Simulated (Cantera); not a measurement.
A perfectly stirred reactor is fed with C2H6 : O2 : N2 = 1 : 3.18 : 12 (molar parts), equivalence ratio 1.1, at 750 Torr; it is adiabatic with a 775 K inlet, and is followed from long to short residence time, starting on the burning branch (τ in s: 0.2, 0.056, 0.016, 0.0046, 0.0013, 0.00038, 0.00011, 3.1e-05, 8.9e-06).

Detailed kinetics in Cantera: GRI-Mech 3.0 (53 species, 325 reactions).

Question: What does this change do: C2H6 1 to 1.3 parts?

Answer: 
| quantity | before | after |
|---|---|---|
| blow-out, bracketed by the residence times tried | burning at 31.0 µs, out at 8.90 µs | burning at 0.110 ms, out at 31.0 µs |
| x(C2H6) at τ = 0.200 s | 4.03e-8 | 9.85e-8 |
| x(O2) at τ = 0.200 s | 0.00474 | 9.51e-5 |
| x(CH4) at τ = 0.200 s | 1.15e-7 | 3.28e-6 |
| x(HO2) at τ = 0.200 s | 1.01e-6 | 3.79e-8 |
| x(CH2CO) at τ = 0.200 s | 1.47e-8 | 4.65e-8 |
| x(C2H6) at τ = 1.30 ms | 5.73e-6 | 1.07e-5 |
| x(O2) at τ = 1.30 ms | 0.0119 | 0.00133 |
| x(CH4) at τ = 1.30 ms | 3.53e-6 | 4.18e-5 |
| x(HO2) at τ = 1.30 ms | 2.35e-6 | 4.31e-7 |
| x(CH2CO) at τ = 1.30 ms | 2.67e-6 | 2.20e-6 |

Question: What does this change do: N2 12 to 8.4 parts?

Answer: 
```
quantity                                                                      before                               after
------------------------------------------------  ----------------------------------  ----------------------------------
blow-out, bracketed by the residence times tried  burning at 31.0 µs, out at 8.90 µs  burning at 31.0 µs, out at 8.90 µs
x(C2H6) at τ = 0.200 s                                                       4.03e-8                             2.08e-8
x(O2) at τ = 0.200 s                                                         0.00474                              0.0118
x(CH4) at τ = 0.200 s                                                        1.15e-7                             3.43e-8
x(HO2) at τ = 0.200 s                                                        1.01e-6                             3.32e-6
x(CH2CO) at τ = 0.200 s                                                      1.47e-8                             8.54e-9
x(C2H6) at τ = 1.30 ms                                                       5.73e-6                             3.24e-6
x(O2) at τ = 1.30 ms                                                          0.0119                              0.0167
x(CH4) at τ = 1.30 ms                                                        3.53e-6                             2.86e-6
x(HO2) at τ = 1.30 ms                                                        2.35e-6                             3.83e-6
x(CH2CO) at τ = 1.30 ms                                                      2.67e-6                             1.60e-6
```
